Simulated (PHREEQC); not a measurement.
PHREEQC input (Pitzer model, pitzer.dat):

```
SOLUTION 1
  temp 20
  units mol/kgw
  pH 7 charge
  S(6) 0.12
  Li 0.24
END
```

Output (species under 1e-10 mol/kgw left out):

```
Initial solution 1.

-----------------------------Solution composition------------------------------

	Elements           Molality       Moles

	Li                2.400e-01   2.400e-01
	S(6)              1.200e-01   1.200e-01

----------------------------Description of solution----------------------------

                                       pH  =   7.323      Charge balance
                                       pe  =   4.000
    Specific Conductance (µS/cm,  20°C)  = 15595
                        Density (g/cm³)  =   1.00955
                               Volume (L)  =   1.00361
                        Activity of water  =   0.995
                 Ionic strength (mol/kgw)  =   3.600e-01
                       Mass of water (kg)  =   1.000e+00
                 Total alkalinity (eq/kg)  =   4.010e-16
                       Temperature (°C)  =  20.00
                  Electrical balance (eq)  =  -6.353e-12
 Percent error, 100*(Cat-|An|)/(Cat+|An|)  =  -0.00
                               Iterations  =   7
                         Gamma iterations  =   3
                      Osmotic coefficient  =   0.81139
                         Density of water  =   0.99820
                                  Total H  = 1.110124e+02
                                  Total O  = 5.598622e+01

----------------------------Distribution of species----------------------------

                                                    MacInnes  MacInnes
                                MacInnes       Log       Log       Log    mole V
   Species          Molality    Activity  Molality  Activity     Gamma  cm³/mol

   OH-             2.382e-07   1.432e-07    -6.623    -6.844    -0.221     -3.43
   H+              7.916e-08   4.754e-08    -7.102    -7.323    -0.221      0.00
   H2O             5.551e+01   9.948e-01     1.744    -0.002     0.000     18.05
Li            2.400e-01
   Li+             2.400e-01   1.702e-01    -0.620    -0.769    -0.149     -0.77
S(6)          1.200e-01
   SO4-2           1.200e-01   2.338e-02    -0.921    -1.631    -0.710     16.64
   HSO4-           1.590e-07   9.229e-08    -6.799    -7.035    -0.236     40.39

------------------------------Saturation indices-------------------------------

  Phase               SI** log IAP   log K(293 K,   1 atm)

  H2O(g)           -1.64     -0.00    1.63  H2O

**For a gas, SI = log10(fugacity). Fugacity = pressure * phi / 1 atm.
  For ideal gases, phi = 1.
```

This is a speciation only: nothing precipitates in the calculation. Rows of some solids may be left out of the saturation table. The pe isn't typed and stays at its default of 4, so the indices of metals, sulfur and redox gases mean little.
